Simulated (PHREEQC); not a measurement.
0.34 g of hydrous ferric oxide (600 m²/g; 0.2 weak and 0.005 strong sites per Fe, Dzombak-Morel constants, diffuse double layer) in 1 kg of water with 0.3 mol/kgw of an inert sodium salt and 0.0013 mmol/kgw Ag2SO4 and 0.39 mmol/kgw CdCl2, at 25 °C; the pH is set by adding NaOH or the inert anion's acid. O2 is buffered at 0.21 atm. The system is closed to CO2. Precipitation was switched off in this run.

Base run: PHREEQC, ion-association model, wateq4f.dat. Each further column changes one thing. The table gives Ag sorbed (%).

```json
[
 {"pH": "4", "base": "0.0", "no electrostatic term (-no_edl)": "0.0", "background salt from 0.3 to 0.03 mol/kgw": "0.0", "oxide from 0.34 to 1.7 g/kgw": "0.0", "9.3e-05 mol/kgw ZnCl2 added": "0.0"},
 {"pH": "5", "base": "0.4", "no electrostatic term (-no_edl)": "0.0", "background salt from 0.3 to 0.03 mol/kgw": "0.7", "oxide from 0.34 to 1.7 g/kgw": "1.8", "9.3e-05 mol/kgw ZnCl2 added": "0.3"},
 {"pH": "5.5", "base": "1.1", "no electrostatic term (-no_edl)": "0.0", "background salt from 0.3 to 0.03 mol/kgw": "1.6", "oxide from 0.34 to 1.7 g/kgw": "5.4", "9.3e-05 mol/kgw ZnCl2 added": "0.7"},
 {"pH": "6.5", "base": "1.0", "no electrostatic term (-no_edl)": "0.1", "background salt from 0.3 to 0.03 mol/kgw": "1.1", "oxide from 0.34 to 1.7 g/kgw": "6.2", "9.3e-05 mol/kgw ZnCl2 added": "0.7"},
 {"pH": "7", "base": "1.6", "no electrostatic term (-no_edl)": "0.5", "background salt from 0.3 to 0.03 mol/kgw": "1.5", "oxide from 0.34 to 1.7 g/kgw": "9.8", "9.3e-05 mol/kgw ZnCl2 added": "1.3"},
 {"pH": "8", "base": "7.0", "no electrostatic term (-no_edl)": "7.0", "background salt from 0.3 to 0.03 mol/kgw": "5.7", "oxide from 0.34 to 1.7 g/kgw": "46.4", "9.3e-05 mol/kgw ZnCl2 added": "5.3"},
 {"pH": "9", "base": "20.0", "no electrostatic term (-no_edl)": "29.5", "background salt from 0.3 to 0.03 mol/kgw": "15.2", "oxide from 0.34 to 1.7 g/kgw": "88.6", "9.3e-05 mol/kgw ZnCl2 added": "11.6"},
 {"pH": "9.5", "base": "29.3", "no electrostatic term (-no_edl)": "37.9", "background salt from 0.3 to 0.03 mol/kgw": "23.1", "oxide from 0.34 to 1.7 g/kgw": "95.7", "9.3e-05 mol/kgw ZnCl2 added": "15.9"},
 {"pH": "10.5", "base": "45.6", "no electrostatic term (-no_edl)": "43.1", "background salt from 0.3 to 0.03 mol/kgw": "45.3", "oxide from 0.34 to 1.7 g/kgw": "99.3", "9.3e-05 mol/kgw ZnCl2 added": "36.8"},
 {"pH": "11", "base": "55.2", "no electrostatic term (-no_edl)": "44.9", "background salt from 0.3 to 0.03 mol/kgw": "60.0", "oxide from 0.34 to 1.7 g/kgw": "99.7", "9.3e-05 mol/kgw ZnCl2 added": "51.2"},
 {"pH": "12", "base": "74.9", "no electrostatic term (-no_edl)": "51.3", "background salt from 0.3 to 0.03 mol/kgw": "81.0", "oxide from 0.34 to 1.7 g/kgw": "99.7", "9.3e-05 mol/kgw ZnCl2 added": "73.9"}
]
```

In at least one series the solution becomes supersaturated in solids that the run did not let form, among them Cd(OH)2, Cerargyrite.
